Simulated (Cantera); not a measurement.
Predominance diagram of Fe at 1100 K against the partial pressures of O2 and SO2 (log10, bar). Cantera with NASA thermochemical tables; ideal gases at 1 bar, condensed phases pure. Candidates: Fe(α), FeO(s), FeS(s), Fe2O3(s), Fe2(SO4)3(s), Fe3O4(s). Only these pure phases compete in this equilibrium. FeO, FeS: taken at fixed stoichiometry.

**Question.** Which phase is stable at these pairs, and which metal-bearing vapour leads over it? (-12.1, -12); (-18.9, -7.4); (-6.7, -11.1); (-17.5, -3.7); (-10.8, -4.6); (-18.9, -5.5); (-12.1, 0)

**Answer.** 
```csv
log p(O2),log p(SO2),phase,chief vapour,log p (bar)
-12.1,-12,Fe3O4(s),Fe,-15.9
-18.9,-7.4,FeS(s),Fe,-14.4
-6.7,-11.1,Fe2O3(s),FeO,-17.5
-17.5,-3.7,FeS(s),Fe,-16.7
-10.8,-4.6,Fe3O4(s),FeO,-16.7
-18.9,-5.5,FeS(s),Fe,-16.3
-12.1,0,Fe3O4(s),Fe,-15.9
```
